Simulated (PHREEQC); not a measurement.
Part of a PHREEQC output (ion-association model, wateq4f.dat) (species under 1e-09 mol/kgw left out):

```
Initial solution 1.

-----------------------------Solution composition------------------------------

	Elements           Molality       Moles

	Fe(3)             4.600e-05   4.600e-05
	K                 3.000e-03   3.000e-03
	N(5)              1.380e-04   1.380e-04

----------------------------Description of solution----------------------------

                                       pH  =  10.297      Charge balance
                                       pe  =   4.000
                        Activity of water  =   1.000
                 Ionic strength (mol/kgw)  =   3.000e-03
                       Mass of water (kg)  =   1.000e+00
                 Total alkalinity (eq/kg)  =   2.908e-03
                       Temperature (°C)  =  67.00
                  Electrical balance (eq)  =   4.337e-18
 Percent error, 100*(Cat-|An|)/(Cat+|An|)  =   0.00
                               Iterations  =   9
                                  Total H  = 1.110154e+02
                                  Total O  = 5.550963e+01

----------------------------Distribution of species----------------------------

                                               Log       Log       Log    mole V
   Species          Molality    Activity  Molality  Activity     Gamma  cm³/mol

   OH-             2.817e-03   2.637e-03    -2.550    -2.579    -0.029     (0)
   H2O             5.551e+01   9.999e-01     1.744    -0.000     0.000     18.39
Fe(3)         4.600e-05
   Fe(OH)4-        4.546e-05   4.266e-05    -4.342    -4.370    -0.028     (0)
   Fe(OH)3         5.371e-07   5.374e-07    -6.270    -6.270     0.000     (0)
K             3.000e-03
   K+              3.000e-03   2.810e-03    -2.523    -2.551    -0.028     (0)
N(5)          1.380e-04
   NO3-            1.380e-04   1.292e-04    -3.860    -3.889    -0.029     (0)

------------------------------Saturation indices-------------------------------

  Phase               SI** log IAP   log K(340 K,   1 atm)

  Fe(OH)3(a)       -0.85      4.05    4.89  Fe(OH)3
  Goethite          6.36      4.05   -2.31  FeOOH
  H2(g)           -28.59    -31.90   -3.31  H2
  H2O(g)           -0.56     -0.00    0.56  H2O
  Hematite         14.89      8.09   -6.80  Fe2O3
  Maghemite         1.71      8.09    6.39  Fe2O3
  O2(g)           -13.61    -16.69   -3.08  O2

**For a gas, SI = log10(fugacity). Fugacity = pressure * phi / 1 atm.
  For ideal gases, phi = 1.
```

**Question.** What share of the Fe does its main species hold, and what mean charge does dissolved Fe carry?

**Answer.** Fe(OH)4- holds 99 % of the Fe; over all its species the charge per Fe is -0.99.

This is a speciation only: nothing precipitates in the calculation. Examples of supersaturated solids here: Hematite (slow to form), Goethite (slow to form). Others may be too. Complexes and solids missing from the database can't appear. Away from 25 °C the constants follow the database's enthalpies or fits; those with neither stay at their 25 °C values. Rows of some solids may be left out of the saturation table. The pe isn't typed and stays at its default of 4, so the indices of metals, sulfur and redox gases mean little. Solids whose constants lack an enthalpy keep their 25 °C log K in the table.
